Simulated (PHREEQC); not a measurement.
PHREEQC input (ion-association model, phreeqc.dat):

```
SOLUTION 1
  temp 77
  units mmol/kgw
  pH 7 charge
  Br 1.7
  Na 1.7
END
```

Output:

```
Initial solution 1.

-----------------------------Solution composition------------------------------

	Elements           Molality       Moles

	Br                1.700e-03   1.700e-03
	Na                1.700e-03   1.700e-03

----------------------------Description of solution----------------------------

                                       pH  =   6.323      Charge balance
                                       pe  =   4.000
    Specific Conductance (µS/cm,  77°C)  = 498
                        Density (g/cm³)  =   0.97376
                               Volume (L)  =   1.02712
                        Activity of water  =   1.000
                 Ionic strength (mol/kgw)  =   1.700e-03
                       Mass of water (kg)  =   1.000e+00
                 Total alkalinity (eq/kg)  =  -1.529e-15
                       Temperature (°C)  =  77.00
                  Electrical balance (eq)  =   1.543e-15
 Percent error, 100*(Cat-|An|)/(Cat+|An|)  =   0.00
                               Iterations  =   4
                                  Total H  = 1.110124e+02
                                  Total O  = 5.550622e+01

----------------------------Distribution of species----------------------------

                                               Log       Log       Log    mole V
   Species          Molality    Activity  Molality  Activity     Gamma  cm³/mol

   H+              4.986e-07   4.753e-07    -6.302    -6.323    -0.021      0.00
   OH-             4.986e-07   4.736e-07    -6.302    -6.325    -0.022     -4.51
   H2O             5.551e+01   9.999e-01     1.744    -0.000     0.000     18.50
Br            1.700e-03
   Br-             1.700e-03   1.614e-03    -2.770    -2.792    -0.022     24.78
H(0)          2.057e-24
   H2              1.029e-24   1.029e-24   -23.988   -23.988     0.000     28.58
Na            1.700e-03
   Na+             1.700e-03   1.616e-03    -2.770    -2.792    -0.022      0.04
   NaOH            7.651e-20   7.654e-20   -19.116   -19.116     0.000     (0)
O(0)          1.532e-30
   O2              7.662e-31   7.665e-31   -30.116   -30.116     0.000     33.06

------------------------------Saturation indices-------------------------------

  Phase               SI** log IAP   log K(350 K,   1 atm)

  H2(g)           -20.86    -23.99   -3.13  H2
  H2O(g)           -0.39     -0.00    0.39  H2O
  O2(g)           -27.01    -30.12   -3.10  O2

**For a gas, SI = log10(fugacity). Fugacity = pressure * phi / 1 atm.
  For ideal gases, phi = 1.
```

No solid was allowed to form. Away from 25 °C the constants follow the database's enthalpies or fits; those with neither stay at their 25 °C values. Rows of some solids may be left out of the saturation table. The pe isn't typed and stays at its default of 4, so the indices of metals, sulfur and redox gases mean little. Solids whose constants lack an enthalpy keep their 25 °C log K in the table.
